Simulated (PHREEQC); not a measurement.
Part of a PHREEQC output (ion-association model, wateq4f.dat) (species under 1e-09 mol/kgw left out):

```
Initial solution 1.

-----------------------------Solution composition------------------------------

	Elements           Molality       Moles

	C(4)              2.600e-03   2.600e-03
	K                 2.600e-03   2.600e-03
	N(-3)             4.600e-02   4.600e-02

----------------------------Description of solution----------------------------

                                       pH  =   9.512      Charge balance
                                       pe  =   4.000
                        Activity of water  =   0.999
                 Ionic strength (mol/kgw)  =   4.508e-03
                       Mass of water (kg)  =   1.000e+00
                 Total alkalinity (eq/kg)  =   4.860e-02
                       Total CO2 (mol/kg)  =   2.600e-03
                       Temperature (°C)  =  75.00
                  Electrical balance (eq)  =   2.130e-14
 Percent error, 100*(Cat-|An|)/(Cat+|An|)  =   0.00
                               Iterations  =   8
                                  Total H  = 1.111544e+02
                                  Total O  = 5.551470e+01

----------------------------Distribution of species----------------------------

                                               Log       Log       Log    mole V
   Species          Molality    Activity  Molality  Activity     Gamma  cm³/mol

   OH-             6.868e-04   6.334e-04    -3.163    -3.198    -0.035     (0)
   H2O             5.551e+01   9.991e-01     1.744    -0.000     0.000     18.48
C(4)          2.600e-03
   HCO3-           1.988e-03   1.839e-03    -2.702    -2.735    -0.034     (0)
   CO3-2           6.112e-04   4.478e-04    -3.214    -3.349    -0.135     (0)
   CO2             1.188e-06   1.189e-06    -5.925    -5.925     0.000     (0)
K             2.600e-03
   K+              2.600e-03   2.398e-03    -2.585    -2.620    -0.035     (0)
N(-3)         4.600e-02
   NH3             4.470e-02   4.470e-02    -1.350    -1.350     0.000     (0)
   NH4+            1.297e-03   1.197e-03    -2.887    -2.922    -0.035     (0)

------------------------------Saturation indices-------------------------------

  Phase               SI** log IAP   log K(348 K,   1 atm)

  CO2(g)           -4.05     -5.92   -1.87  CO2
  H2(g)           -27.02    -30.36   -3.34  H2
  H2O(g)           -0.40     -0.00    0.40  H2O
  NH3(g)           -2.26     -1.35    0.91  NH3
  O2(g)           -14.75    -17.84   -3.10  O2

**For a gas, SI = log10(fugacity). Fugacity = pressure * phi / 1 atm.
  For ideal gases, phi = 1.
```

What share of the N does its main species hold, and what mean charge does dissolved N carry?

NH3 holds 97 % of the N; over all its species the charge per N is 0.03.

Precipitation was switched off in this run. Away from 25 °C the constants follow the database's enthalpies or fits; those with neither stay at their 25 °C values. Rows of some solids may be left out of the saturation table. The pe isn't typed and stays at its default of 4, so the indices of metals, sulfur and redox gases mean little. Solids whose constants lack an enthalpy keep their 25 °C log K in the table.
